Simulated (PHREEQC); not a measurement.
0.34 g of hydrous ferric oxide (600 m²/g; 0.2 weak and 0.005 strong sites per Fe, Dzombak-Morel constants, diffuse double layer) in 1 kg of water with 0.05 mol/kgw of an inert sodium salt and 0.0012 mol/kgw MgCl2, at 25 °C; the pH is set by adding NaOH or the inert anion's acid. Oxygen alone is held at its pressure in air (log pO2 = -0.68). CO2 from the air is kept out. Precipitation was switched off in this run.

All values are PHREEQC results (ion-association model, wateq4f.dat), not measurements.

| pH | Mg sorbed (%) | surface charge σ (C/m²) | surface potential ψ (mV) |
|---|---|---|---|
| 3 | 0.0 | 0.358 | 167 |
| 3.67 | 0.0 | 0.326 | 163 |
| 4.33 | 0.0 | … | 152 |
| 5 | 0.0 | … | 134 |
| 5.67 | 0.0 | … | 111 |
| 6.33 | 0.0 | 0.069 | 85 |
| 7 | 0.8 | … | 56 |
| 7.67 | … | 0.019 | 33 |
| 8.33 | … | 0.015 | 28 |
| 9 | … | 0.014 | … |
| 9.67 | 32.8 | 0.014 | 25 |
| 10.33 | 33.6 | 0.014 | 25 |
| 11 | 33.7 | 0.013 | 23 |

Question: Some entries are withheld; supply them.

Answer: 
- 4.33, surface charge σ (C/m²): 0.262
- 5, surface charge σ (C/m²): 0.184
- 5.67, surface charge σ (C/m²): 0.117
- 7, surface charge σ (C/m²): 0.036
- 7.67, Mg sorbed (%): 7.3
- 8.33, Mg sorbed (%): 20.5
- 9, Mg sorbed (%): 29.6
- 9, surface potential ψ (mV): 26

Along this series the solution becomes supersaturated in solids that the run did not let form, among them Brucite. Species that the database lacks are ignored. The oxide is taken as insoluble; below pH 4 it would dissolve.
